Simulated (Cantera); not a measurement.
A closed system holds: 1 mol CHF3, 0.093 mol F2, at 3152 °C and 3.80 mbar.

These are equilibrium values from Cantera (NASA tables, ideal gas, pure condensed phases), not measurements of a reactor. Candidate condensed phases: C, C6H6, C7H8, C8H18; 95 gas species. The numbers say what is thermodynamically allowed, not how fast it happens.

Base state: F 0.609, H 0.130, HF 0.101, C 0.0858, CF 0.0283, C3 0.0279, C2 0.0165, H2 0.000262 (mole fractions); condensed: gas only.

What changes in the equilibrium state with this change: temperature from 3152 °C to 1377 °C?


```csv
species,before,after
HF,0.101,0.645
CF4,<1e-9,0.350
CF2,0.000253,0.00313
F,0.609,0.000997
C,0.0858,<1e-9
C3,0.0279,<1e-9
C2,0.0165,<1e-9
H,0.130,1.03e-7
CF,0.0283,5.58e-7
C2H,0.000243,<1e-9
C5,5.52e-5,<1e-9
H2,0.000262,4.90e-9
"C(graphite), mol",0,0.451
```
Gases not in the tables: C2F6 and larger saturated fluorocarbons.
